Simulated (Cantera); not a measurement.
Charge: 1 mol Al₂O₃, 0.43 mol MgO, 0.65 mol H₂, held at 0.00300 bar.

Method: chemical equilibrium by Gibbs-energy minimisation in Cantera with the NASA 1993 tables (ideal gas, pure condensed phases). Candidate condensed phases: Al, Al₂O₃, H₂O, Mg, MgAl₂O₄, MgO, Mg(OH)₂; 25 gas species. Mutual solubility and eutectic melting of coexisting phases are not modelled. Condensed phases not in the tables: alloys, solid solutions and most ternary compounds. Rates play no part. All values below are at 1625 °C.

Base state: H₂ 0.970, H 0.0141, H₂O 0.00807, Mg 0.00807 (mole fractions); condensed: Al₂O₃(s) + MgAl₂O₄(s).

**Question.** What changes in the equilibrium state with this change: pressure from 0.00300 bar to 0.200 bar?

**Answer.** 
```json
[
 {"species": "H₂", "before": "0.970", "after": "0.996"},
 {"species": "H", "before": "0.0141", "after": "0.00174"},
 {"species": "H₂O", "before": "0.00807", "after": "0.00101"},
 {"species": "Mg", "before": "0.00807", "after": "0.000998"},
 {"species": "Al₂O₃(s), mol", "before": "0.575", "after": "0.571"},
 {"species": "MgAl₂O₄(s), mol", "before": "0.425", "after": "0.429"}
]
```
